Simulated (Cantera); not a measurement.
Mixture: C2H4 : O2 : N2 = 1 : 7.32 : 27.5 (molar parts), at 34.5 atm, adiabatic and at constant pressure. Ignition delay is the time to a rise of 400 K.

Detailed kinetics in Cantera: GRI-Mech 3.0 (53 species, 325 reactions). GRI-Mech 3.0 was tuned for natural gas; its chemistry of ethylene as a main component is partial and can be far from experiment. The pressure lies above the range GRI-Mech 3.0 was tuned for (to about 10 atm).

### Question
Predict: delay at 1050 K; delay at 1250 K; delay at 1450 K; delay at 1650 K; apparent activation energy between 1550 and 1750 K.

### Answer
```
Item                                                     Value
--------------------------------------------------  ----------
delay at 1050 K                                        11.3 ms
delay at 1250 K                                       0.456 ms
delay at 1450 K                                        15.0 µs
delay at 1650 K                                        1.82 µs
apparent activation energy between 1550 and 1750 K  150 kJ/mol
```
